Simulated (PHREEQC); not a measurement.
Model water analysis in mg/L, 6.9 °C, pH 3.91, pe 12.8:

```csv
constituent,mg/L
Na,278
K,214
Ca,504
Mg,399
Cl,968
S(6) as SO4,2500
Sr,157
Li,0.261
```

Valence states are taken as typed.

Equilibrium calculation in PHREEQC: ion-association model, phreeqc.dat.

Precipitation was switched off in this run.

Q: Estimate the ionic strength, specific conductance.

A: ionic strength 0.102 mol/kgw; specific conductance 3920 µS/cm.

Q: In which forms is Li present?

A: Li+ 97 %, LiSO4- 2.8 % of the Li.

Examples of supersaturated solids here: Celestite. Others may be too. Species that the database lacks are ignored. Away from 25 °C the constants follow the database's enthalpies or fits; those with neither stay at their 25 °C values.
